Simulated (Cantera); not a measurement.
Charge: 1 mol CH4, 1.1 mol CO2, 4.5 mol N2, equilibrated at 1100 °C and 1 atm.

Equilibrium computed with Cantera from the NASA thermochemical tables; the gas is ideal and each condensed phase is pure. Candidate condensed phases: C, C6H6, C7H8, C8H18, H2O; 136 gas species. Equilibrium is a limit: real reactors are often held back by kinetics, nucleation or transport.

Base state: N2 0.523, CO 0.240, H2 0.225, H2O 0.00767, CO2 0.00398 (mole fractions); condensed: gas only.

Question: What changes in the equilibrium state with this change: CO2 from 1.1 to 0.27 mol?

Answer: 
| species | before | after |
|---|---|---|
| N2 | 0.523 | 0.639 |
| H2 | 0.225 | 0.283 |
| CO | 0.240 | 0.0766 |
| CO2 | 0.00398 | 1.35e-5 |
| H2O | 0.00767 | 0.000103 |
| CH4 | 8.62e-6 | 0.000409 |
| C(graphite), mol | 0 | 0.727 |

Question: What changes in the equilibrium state with this change: CO2 from 1.1 to 0.12 mol?

Answer: 
| species | before | after |
|---|---|---|
| N2 | 0.523 | 0.668 |
| H2 | 0.225 | 0.296 |
| CO | 0.240 | 0.0356 |
| CO2 | 0.00398 | 2.91e-6 |
| H2O | 0.00767 | 4.99e-5 |
| C(graphite), mol | 0 | 0.876 |
